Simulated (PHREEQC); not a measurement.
PHREEQC input (ion-association model, wateq4f.dat):

```
SOLUTION 1
  temp 25
  units mmol/kgw
  pH 7 charge
  F 6.5
  Na 6.5
END
```

Output (species under 1e-10 mol/kgw left out):

```
Initial solution 1.

-----------------------------Solution composition------------------------------

	Elements           Molality       Moles

	F                 6.500e-03   6.500e-03
	Na                6.500e-03   6.500e-03

----------------------------Description of solution----------------------------

                                       pH  =   7.485      Charge balance
                                       pe  =   4.000
                        Activity of water  =   1.000
                 Ionic strength (mol/kgw)  =   6.480e-03
                       Mass of water (kg)  =   1.000e+00
                 Total alkalinity (eq/kg)  =  -1.276e-12
                       Temperature (°C)  =  25.00
                  Electrical balance (eq)  =  -4.519e-11
 Percent error, 100*(Cat-|An|)/(Cat+|An|)  =  -0.00
                               Iterations  =   3
                                  Total H  = 1.110124e+02
                                  Total O  = 5.550622e+01

----------------------------Distribution of species----------------------------

                                               Log       Log       Log    mole V
   Species          Molality    Activity  Molality  Activity     Gamma  cm³/mol

   OH-             3.336e-07   3.060e-07    -6.477    -6.514    -0.038     (0)
   H+              3.531e-08   3.271e-08    -7.452    -7.485    -0.033      0.00
   H2O             5.551e+01   9.998e-01     1.744    -0.000     0.000     18.07
F             6.500e-03
   F-              6.479e-03   5.942e-03    -2.188    -2.226    -0.038     (0)
   NaF             2.033e-05   2.036e-05    -4.692    -4.691     0.001     (0)
   HF              2.911e-07   2.915e-07    -6.536    -6.535     0.001     (0)
   HF2-            7.247e-09   6.647e-09    -8.140    -8.177    -0.038     (0)
Na            6.500e-03
   Na+             6.480e-03   5.955e-03    -2.188    -2.225    -0.037     (0)
   NaF             2.033e-05   2.036e-05    -4.692    -4.691     0.001     (0)

------------------------------Saturation indices-------------------------------

  Phase               SI** log IAP   log K(298 K,   1 atm)

  H2(g)           -22.97    -26.12   -3.15  H2
  H2O(g)           -1.51     -0.00    1.51  H2O
  O2(g)           -37.25    -40.14   -2.89  O2

**For a gas, SI = log10(fugacity). Fugacity = pressure * phi / 1 atm.
  For ideal gases, phi = 1.
```

Precipitation was switched off in this run. Rows of some solids may be left out of the saturation table. The pe isn't typed and stays at its default of 4, so the indices of metals, sulfur and redox gases mean little.
